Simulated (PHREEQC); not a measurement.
PHREEQC input (ion-association model, wateq4f.dat):

```
SOLUTION 1
  temp 50
  units mol/kgw
  pH 7 charge
  F 0.4021
  Si 0.064
  N(-3) 0.128
  B 0.0042
  Cl 0.042
END
```

Output (species under 1e-10 mol/kgw left out):

```
Initial solution 1.

-----------------------------Solution composition------------------------------

	Elements           Molality       Moles

	B                 4.200e-03   4.200e-03
	Cl                4.200e-02   4.200e-02
	F                 4.021e-01   4.021e-01
	N(-3)             1.280e-01   1.280e-01
	Si                6.400e-02   6.400e-02

----------------------------Description of solution----------------------------

                                       pH  =   1.479      Charge balance
                                       pe  =   4.000
                        Activity of water  =   0.995
                 Ionic strength (mol/kgw)  =   2.324e-01
                       Mass of water (kg)  =   1.000e+00
                 Total alkalinity (eq/kg)  =  -3.161e-01
                       Temperature (°C)  =  50.00
                  Electrical balance (eq)  =  -3.414e-11
 Percent error, 100*(Cat-|An|)/(Cat+|An|)  =  -0.00
                               Iterations  =  11
                                  Total H  = 1.115899e+02
                                  Total O  = 5.551521e+01

----------------------------Distribution of species----------------------------

                                               Log       Log       Log    mole V
   Species          Molality    Activity  Molality  Activity     Gamma  cm³/mol

   H+              4.228e-02   3.317e-02    -1.374    -1.479    -0.105      0.00
   H2O             5.551e+01   9.950e-01     1.744    -0.002     0.000     18.23
B             4.200e-03
   BF4-            3.645e-03   2.386e-03    -2.438    -2.622    -0.184     (0)
   H3BO3           3.686e-04   3.889e-04    -3.433    -3.410     0.023     (0)
   BF3OH-          1.517e-04   9.932e-05    -3.819    -4.003    -0.184     (0)
   BF2(OH)2-       3.470e-05   2.272e-05    -4.460    -4.644    -0.184     (0)
   BF(OH)3-        5.491e-08   3.595e-08    -7.260    -7.444    -0.184     (0)
Cl            4.200e-02
   Cl-             4.200e-02   2.895e-02    -1.377    -1.538    -0.162     (0)
F             4.021e-01
   SiF6-2          6.208e-02   1.663e-02    -1.207    -1.779    -0.572     (0)
   HF              1.378e-02   1.454e-02    -1.861    -1.837     0.023     (0)
   BF4-            3.645e-03   2.386e-03    -2.438    -2.622    -0.184     (0)
   F-              2.667e-04   1.824e-04    -3.574    -3.739    -0.165     (0)
   H2F2            2.033e-04   2.145e-04    -3.692    -3.669     0.023     (0)
   BF3OH-          1.517e-04   9.932e-05    -3.819    -4.003    -0.184     (0)
   BF2(OH)2-       3.470e-05   2.272e-05    -4.460    -4.644    -0.184     (0)
   HF2-            1.682e-05   1.150e-05    -4.774    -4.939    -0.165     (0)
   BF(OH)3-        5.491e-08   3.595e-08    -7.260    -7.444    -0.184     (0)
N(-3)         1.280e-01
   NH4+            1.280e-01   9.345e-02    -0.893    -1.029    -0.137     (0)
   NH3             8.145e-09   8.145e-09    -8.089    -8.089     0.000     (0)
Si            6.400e-02
   SiF6-2          6.208e-02   1.663e-02    -1.207    -1.779    -0.572     (0)
   H4SiO4          1.915e-03   2.021e-03    -2.718    -2.695     0.023     (0)

------------------------------Saturation indices-------------------------------

  Phase               SI** log IAP   log K(323 K,   1 atm)

  Chalcedony        0.59     -2.69   -3.28  SiO2
  Cristobalite      0.58     -2.69   -3.28  SiO2
  H2(g)           -10.96    -14.21   -3.25  H2
  H2O(g)           -0.92     -0.00    0.91  H2O
  NH3(g)           -9.40     -8.09    1.31  NH3
  O2(g)           -53.49    -56.52   -3.03  O2
  Quartz            0.95     -2.69   -3.64  SiO2
  Silicagel         0.08     -2.69   -2.77  SiO2
  SiO2(a)          -0.17     -2.69   -2.52  SiO2

**For a gas, SI = log10(fugacity). Fugacity = pressure * phi / 1 atm.
  For ideal gases, phi = 1.
```

Precipitation was switched off in this run. Saturation is exceeded, for instance for Quartz (slow to form), Chalcedony (slow to form); the values hold only as long as no solid forms. Species that the database lacks are ignored. Away from 25 °C the constants follow the database's enthalpies or fits; those with neither stay at their 25 °C values. SiF6-2 is the database's only silicon fluoride. Real BF4- forms and hydrolyses slowly; the run takes it at equilibrium. Rows of some solids may be left out of the saturation table. The pe isn't typed and stays at its default of 4, so the indices of metals, sulfur and redox gases mean little. Solids whose constants lack an enthalpy keep their 25 °C log K in the table.
